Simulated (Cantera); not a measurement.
Cantera with NASA thermochemical tables; ideal gases at 1 bar, condensed phases pure. Values are per mole of reaction as written; species without (g) are pure solids or liquids, kept so even where they would boil at 1 bar.

Al₂O(g) + N₂(g) ⇌ 2 Al + N₂O(g), with ΔH° = 226.8 kJ and ΔS° = -167.3 J/K at 300 K.

Problem. How far is the shortcut ΔG° ≈ ΔH°(300 K) − T·ΔS°(300 K) from the full temperature-dependent value at 1300, 1450, 1600, 1750, 1900, 2050, 2200 K?

Solution. 
```csv
T (K),shortcut (kJ),full (kJ),difference (kJ),difference in log10 K,condensed phases
1300,444.3,422.8,21.5,-0.86,Al(l)
1450,469.4,440.4,29.0,-1.04,Al(l)
1600,494.5,457.6,36.9,-1.20,Al(l)
1750,519.6,474.4,45.1,-1.35,Al(l)
1900,544.7,490.9,53.8,-1.48,Al(l)
2050,569.8,507.1,62.7,-1.60,Al(l)
2200,594.9,522.9,71.9,-1.71,Al(l)
```
The shortcut ignores heat capacities and the phase changes listed.
